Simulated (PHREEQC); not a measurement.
**Sulfide liquor**

Make-up at 25 °C: 2.6 mmol/kgw Na2S, 23 mmol/kgw HCl and 1.8 mmol/kgw Na2SiF6. Closed to the air; pH follows from the charge balance.

All values are PHREEQC results (ion-association model, wateq4f.dat), not measurements.

Problem. Give the saturation index SI = log(IAP/K) of SiO2(a) (SiO2), Quartz (SiO2), before anything precipitates. Which could form?

Solution. SiO2(a) -0.50; Quartz +0.77. Supersaturated: Quartz. (pH 1.83.)

SiF6-2 is the database's only silicon fluoride.
